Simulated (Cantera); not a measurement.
What does this Cantera script print?

```python
import numpy as np
import cantera as ct

gas_names = """
    AL ALH ALN ALO ALOH ALO2 ALO2H AL2 AL2O AL2O2 H HALO HNO HNO2 HNO3 HO2 H2 H2O H2O2 N NH NH2 NH3
    NH2OH NO NO2 NO3 N2 N2H2 N2H4 N2O O OH O2 O3
""".split()
cond_names = """
    AL(cr) AL(L) ALN(s) AL2O3(a) AL2O3(L) H2O(s) H2O(L)
""".split()


# ... load() reads the species with a 1 bar reference pressure and builds the phases ...
atoms = {
    'Al': {'AL': 1},
    'H2O': {'H': 2, 'O': 1},
    'H2': {'H': 2},
    'N2': {'N': 2},
}
top_T = {'ALN(s)': 2750}  # K; cautious upper limits of use, not melting points


# ... equilibrate(T, P, feed) seeds the gas with the atoms and calls Mixture.equilibrate('TP', solver="vcs", rtol=1e-11, max_steps=5000) ...
results = []
feed = {'Al': 1, 'H2O': 0.47, 'H2': 18, 'N2': 5.1}  # mol
for P in [10, 32, 100, 320, 1000, 3200, 10000, 32000, 100000]:
    for T in [698, 848, 998, 1148, 1298, 1448, 1598, 1748, 1898, 2048]:
        mix = equilibrate(T, P, feed)
        results.append((T, P, feed, dict(zip(mix.species_names, mix.species_moles))))

for T, P, feed, n in results:
    print(f"{T:7g} {P:10.4g}  " + (" + ".join(c for c in cond_names if n.get(c, 0) > 1e-12) or "gas only"))
```

Result:

```
    698         10  ALN(s) + AL2O3(a)
    848         10  ALN(s) + AL2O3(a)
    998         10  ALN(s) + AL2O3(a)
   1148         10  ALN(s) + AL2O3(a)
   1298         10  ALN(s) + AL2O3(a)
   1448         10  ALN(s) + AL2O3(a)
   1598         10  ALN(s) + AL2O3(a)
   1748         10  AL2O3(a)
   1898         10  AL2O3(a)
   2048         10  AL2O3(a)
    698         32  ALN(s) + AL2O3(a)
    848         32  ALN(s) + AL2O3(a)
    998         32  ALN(s) + AL2O3(a)
   1148         32  ALN(s) + AL2O3(a)
   1298         32  ALN(s) + AL2O3(a)
   1448         32  ALN(s) + AL2O3(a)
   1598         32  ALN(s) + AL2O3(a)
   1748         32  AL2O3(a)
   1898         32  AL2O3(a)
   2048         32  AL2O3(a)
    698        100  ALN(s) + AL2O3(a)
    848        100  ALN(s) + AL2O3(a)
    998        100  ALN(s) + AL2O3(a)
   1148        100  ALN(s) + AL2O3(a)
   1298        100  ALN(s) + AL2O3(a)
   1448        100  ALN(s) + AL2O3(a)
   1598        100  ALN(s) + AL2O3(a)
   1748        100  ALN(s) + AL2O3(a)
   1898        100  AL2O3(a)
   2048        100  AL2O3(a)
    698        320  ALN(s) + AL2O3(a)
    848        320  ALN(s) + AL2O3(a)
    998        320  ALN(s) + AL2O3(a)
   1148        320  ALN(s) + AL2O3(a)
   1298        320  ALN(s) + AL2O3(a)
   1448        320  ALN(s) + AL2O3(a)
   1598        320  ALN(s) + AL2O3(a)
   1748        320  ALN(s) + AL2O3(a)
   1898        320  AL2O3(a)
   2048        320  AL2O3(a)
    698       1000  ALN(s) + AL2O3(a)
    848       1000  ALN(s) + AL2O3(a)
    998       1000  ALN(s) + AL2O3(a)
   1148       1000  ALN(s) + AL2O3(a)
   1298       1000  ALN(s) + AL2O3(a)
   1448       1000  ALN(s) + AL2O3(a)
   1598       1000  ALN(s) + AL2O3(a)
   1748       1000  ALN(s) + AL2O3(a)
   1898       1000  ALN(s) + AL2O3(a)
   2048       1000  AL2O3(a)
    698       3200  ALN(s) + AL2O3(a)
    848       3200  ALN(s) + AL2O3(a)
    998       3200  ALN(s) + AL2O3(a)
   1148       3200  ALN(s) + AL2O3(a)
   1298       3200  ALN(s) + AL2O3(a)
   1448       3200  ALN(s) + AL2O3(a)
   1598       3200  ALN(s) + AL2O3(a)
   1748       3200  ALN(s) + AL2O3(a)
   1898       3200  ALN(s) + AL2O3(a)
   2048       3200  AL2O3(a)
    698      1e+04  ALN(s) + AL2O3(a)
    848      1e+04  ALN(s) + AL2O3(a)
    998      1e+04  ALN(s) + AL2O3(a)
   1148      1e+04  ALN(s) + AL2O3(a)
   1298      1e+04  ALN(s) + AL2O3(a)
   1448      1e+04  ALN(s) + AL2O3(a)
   1598      1e+04  ALN(s) + AL2O3(a)
   1748      1e+04  ALN(s) + AL2O3(a)
   1898      1e+04  ALN(s) + AL2O3(a)
   2048      1e+04  ALN(s) + AL2O3(a)
    698    3.2e+04  ALN(s) + AL2O3(a)
    848    3.2e+04  ALN(s) + AL2O3(a)
    998    3.2e+04  ALN(s) + AL2O3(a)
   1148    3.2e+04  ALN(s) + AL2O3(a)
   1298    3.2e+04  ALN(s) + AL2O3(a)
   1448    3.2e+04  ALN(s) + AL2O3(a)
   1598    3.2e+04  ALN(s) + AL2O3(a)
   1748    3.2e+04  ALN(s) + AL2O3(a)
   1898    3.2e+04  ALN(s) + AL2O3(a)
   2048    3.2e+04  ALN(s) + AL2O3(a)
    698      1e+05  ALN(s) + AL2O3(a)
    848      1e+05  ALN(s) + AL2O3(a)
    998      1e+05  ALN(s) + AL2O3(a)
   1148      1e+05  ALN(s) + AL2O3(a)
   1298      1e+05  ALN(s) + AL2O3(a)
   1448      1e+05  ALN(s) + AL2O3(a)
   1598      1e+05  ALN(s) + AL2O3(a)
   1748      1e+05  ALN(s) + AL2O3(a)
   1898      1e+05  ALN(s) + AL2O3(a)
   2048      1e+05  ALN(s) + AL2O3(a)
```

Method: chemical equilibrium by Gibbs-energy minimisation in Cantera with the NASA 1993 tables (ideal gas, pure condensed phases). Mutual solubility and eutectic melting of coexisting phases are not modelled. Condensed phases not in the tables: aluminium oxynitride. Gases not in the tables: Al(OH)3.
